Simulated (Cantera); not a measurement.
Predominance diagram of Fe at 1725 K against the partial pressures of O2 and H2O (log10, bar). Cantera with NASA thermochemical tables; ideal gases at 1 bar, condensed phases pure. Candidates: Fe(δ), FeO(l), Fe2O3(s), Fe3O4(s). Only these pure phases compete in this equilibrium. FeO: taken at fixed stoichiometry.

Which phase is stable at these pairs, and which metal-bearing vapour leads over it? (-17, -3); (-10.6, -1.5); (-9.3, -6.8); (1, -6.8); (-2.9, -3); (-2.9, -8.2); (-6.7, -4.5)


| log p(O2) | log p(H2O) | phase | chief vapour | log p (bar) |
|---|---|---|---|---|
| -17 | -3 | Fe(δ) | Fe | -5.0 |
| -10.6 | -1.5 | Fe(δ) | Fe | -5.0 |
| -9.3 | -6.8 | FeO(l) | Fe | -5.3 |
| 1 | -6.8 | Fe2O3(s) | FeO | -8.5 |
| -2.9 | -3 | Fe3O4(s) | Fe(OH)2 | -7.4 |
| -2.9 | -8.2 | Fe3O4(s) | FeO | -7.8 |
| -6.7 | -4.5 | FeO(l) | Fe | -6.6 |
